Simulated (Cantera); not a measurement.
Reactions in the system Cl-H-Li-N

Source: NASA polynomial tables (part measured, part estimated), evaluated in Cantera. Values are per mole of reaction as written; species without (g) are pure solids or liquids, kept so even where they would boil at 1 bar.

3 LiCl + 12 H(g) + 4 N(g) = Li₃N + 3 NH₄Cl

```json
[
 {"T (K)": "450", "ΔH° (kJ)": "-4405.7", "ΔS° (J/K)": "-1863.5", "ΔG° (kJ)": "-3567.1", "log10 K": "414.06"},
 {"T (K)": "475", "ΔH° (kJ)": "-4396.7", "ΔS° (J/K)": "-1843.7", "ΔG° (kJ)": "-3520.9", "log10 K": "387.18"},
 {"T (K)": "500", "ΔH° (kJ)": "-4399.9", "ΔS° (J/K)": "-1850.3", "ΔG° (kJ)": "-3474.8", "log10 K": "363.00"},
 {"T (K)": "525", "ΔH° (kJ)": "-4402.9", "ΔS° (J/K)": "-1856.1", "ΔG° (kJ)": "-3428.4", "log10 K": "341.10"},
 {"T (K)": "550", "ΔH° (kJ)": "-4405.6", "ΔS° (J/K)": "-1861.3", "ΔG° (kJ)": "-3381.9", "log10 K": "321.19"},
 {"T (K)": "575", "ΔH° (kJ)": "-4408.2", "ΔS° (J/K)": "-1865.8", "ΔG° (kJ)": "-3335.4", "log10 K": "302.99"},
 {"T (K)": "600", "ΔH° (kJ)": "-4410.5", "ΔS° (J/K)": "-1869.7", "ΔG° (kJ)": "-3288.7", "log10 K": "286.30"},
 {"T (K)": "625", "ΔH° (kJ)": "-4412.6", "ΔS° (J/K)": "-1873.1", "ΔG° (kJ)": "-3241.9", "log10 K": "270.94"},
 {"T (K)": "650", "ΔH° (kJ)": "-4414.4", "ΔS° (J/K)": "-1876.0", "ΔG° (kJ)": "-3195.0", "log10 K": "256.75"},
 {"T (K)": "675", "ΔH° (kJ)": "-4416.1", "ΔS° (J/K)": "-1878.5", "ΔG° (kJ)": "-3148.1", "log10 K": "243.61"},
 {"T (K)": "700", "ΔH° (kJ)": "-4417.5", "ΔS° (J/K)": "-1880.6", "ΔG° (kJ)": "-3101.1", "log10 K": "231.40"}
]
```
